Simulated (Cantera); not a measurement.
Standard-state values (1 bar) from the NASA 1993 polynomials, evaluated with Cantera. Values are per mole of reaction as written; species without (g) are pure solids or liquids, kept so even where they would boil at 1 bar. NbO: taken at fixed stoichiometry.

2 NbO + 3 H2O(g) + N2(g) = 2 NH3(g) + Nb2O5

| T (K) | ΔH° (kJ) | ΔS° (J/K) | ΔG° (kJ) | log10 K |
|---|---|---|---|---|
| 300 | -426.7 | -327.3 | -328.5 | 57.19 |
| 848 | -419.1 | -316.3 | -150.9 | 9.29 |
| 898 | ? | ? | ? | ? |
| 948 | -416.4 | -313.2 | -119.4 | 6.58 |
| 998 | -415.0 | -311.8 | -103.8 | 5.43 |
| 1048 | -413.5 | -310.4 | -88.2 | 4.40 |
| 1098 | ? | ? | ? | ? |
| 1148 | ? | ? | ? | ? |
| 1198 | ? | ? | ? | ? |

Q: Complete the blanks.

A: 
- 898, ΔH° (kJ): -417.8
- 898, ΔS° (J/K): -314.7
- 898, ΔG° (kJ): -135.1
- 898, log10 K: 7.86
- 1098, ΔH° (kJ): -412.1
- 1098, ΔS° (J/K): -309.1
- 1098, ΔG° (kJ): -72.7
- 1098, log10 K: 3.46
- 1148, ΔH° (kJ): -410.7
- 1148, ΔS° (J/K): -307.8
- 1148, ΔG° (kJ): -57.3
- 1148, log10 K: 2.61
- 1198, ΔH° (kJ): -409.3
- 1198, ΔS° (J/K): -306.6
- 1198, ΔG° (kJ): -42.0
- 1198, log10 K: 1.83
